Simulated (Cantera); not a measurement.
**Reactions in the system F-N-Sr**

Source: NASA polynomial tables (part measured, part estimated), evaluated in Cantera. Values are per mole of reaction as written; species without (g) are pure solids or liquids, kept so even where they would boil at 1 bar.

2 NF3(g) + 3 Sr ⇌ 2 N(g) + 3 SrF2

```tsv
T (K)	ΔH° (kJ)	ΔS° (J/K)	ΔG° (kJ)	log10 K	condensed phases
300	-2443.2	-132.5	-2403.5	418.48	Sr(s), SrF2(s)
823	-2421.1	-85.3	-2350.8	149.20	Sr(s), SrF2(s)
873	-2419.2	-83.1	-2346.6	140.40	Sr(s), SrF2(s)
923	-2417.3	-81.0	-2342.5	132.56	Sr(s), SrF2(s)
973	-2415.4	-79.0	-2338.5	125.54	Sr(s), SrF2(s)
1023	-2413.4	-77.0	-2334.6	119.20	Sr(s), SrF2(s)
1073	-2435.7	-98.5	-2330.1	113.43	Sr(l), SrF2(s)
1123	-2433.8	-96.8	-2325.2	108.15	Sr(l), SrF2(s)
1173	-2431.2	-94.5	-2320.4	103.33	Sr(l), SrF2(s)
1223	-2427.6	-91.4	-2315.8	98.90	Sr(l), SrF2(s)
1273	-2422.9	-87.7	-2311.3	94.84	Sr(l), SrF2(s)
```
